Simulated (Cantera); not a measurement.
Predominance diagram of Cr at 1627 °C against the partial pressures of O2 and N2 (log10, bar). Cantera with NASA thermochemical tables; ideal gases at 1 bar, condensed phases pure. Candidates: Cr(s), CrN(s), Cr2N(s), Cr2O3(s). Only these pure phases compete in this equilibrium. 

```
log p(N2) \ log p(O2)
        columns: -20, -19.1, -18.3, -17.4, -16.5, -15.7, -14.8, -13.9, -13, -12.2, -11.3, -10.4, -9.6, -8.7, -7.8, -7, -6.1, -5.2, -4.3, -3.5, -2.6, -1.7, -0.9, 0
      1  A A A A A A A A A A B B B B B B B B B B B B B B
      0  C C C C C C C C C C B B B B B B B B B B B B B B
     -1  C C C C C C C C C C B B B B B B B B B B B B B B
     -2  C C C C C C C C C C B B B B B B B B B B B B B B
     -3  C C C C C C C C C C B B B B B B B B B B B B B B
     -4  C C C C C C C C C C B B B B B B B B B B B B B B
     -5  C C C C C C C C C C B B B B B B B B B B B B B B
     -6  C C C C C C C C C C B B B B B B B B B B B B B B
     -7  C C C C C C C C C C B B B B B B B B B B B B B B
     -8  C C C C C C C C C C B B B B B B B B B B B B B B
     -9  C C C C C C C C C C B B B B B B B B B B B B B B
    -10  C C C C C C C C C C B B B B B B B B B B B B B B
```

A: Cr2N(s); B: Cr2O3(s); C: Cr(s).
